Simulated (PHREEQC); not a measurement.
Predominance of Mn at 25 °C: total Mn 3e-05 mol/kgw, in an inert sodium salt; pH is set by adding NaOH or an inert acid, and the ionic strength runs from 0.10 to 0.63 mol/kgw over the map. No CO2 enters from the air. The second axis is log10 of total C(4) in mol/kgw; Mn is present as Mn(2), closed to oxygen. The run lets Rhodochrosite, Pyrochroite precipitate or redissolve, and no other solid.  Each point names the form that holds most of the Mn.

Equilibrium calculation in PHREEQC: ion-association model, wateq4f.dat.

```
log total C(4) | pH from 4 to 13 in steps of 0.75
    -1 | 1  1  1  4  3  3  3  3  3  3  3  2  2
  -1.5 | 1  1  1  1  3  3  3  3  3  3  3  2  2
    -2 | 1  1  1  1  3  3  3  3  3  3  3  2  2
  -2.5 | 1  1  1  1  1  3  3  3  3  3  3  2  2
    -3 | 1  1  1  1  1  3  3  3  3  3  2  2  2
  -3.5 | 1  1  1  1  1  1  3  3  3  3  2  2  2
    -4 | 1  1  1  1  1  1  1  3  3  3  2  2  2
  -4.5 | 1  1  1  1  1  1  1  1  3  2  2  2  2
    -5 | 1  1  1  1  1  1  1  1  1  2  2  2  2
  -5.5 | 1  1  1  1  1  1  1  1  1  2  2  2  2
    -6 | 1  1  1  1  1  1  1  1  1  2  2  2  2
  -6.5 | 1  1  1  1  1  1  1  1  1  2  2  2  2
    -7 | 1  1  1  1  1  1  1  1  1  2  2  2  2
```

Key: 1 = Mn+2, 2 = Pyrochroite (solid), 3 = Rhodochrosite (solid), 4 = MnHCO3+.

Phases and species missing from the database can't appear, and slow reactions may keep a real system off this map.
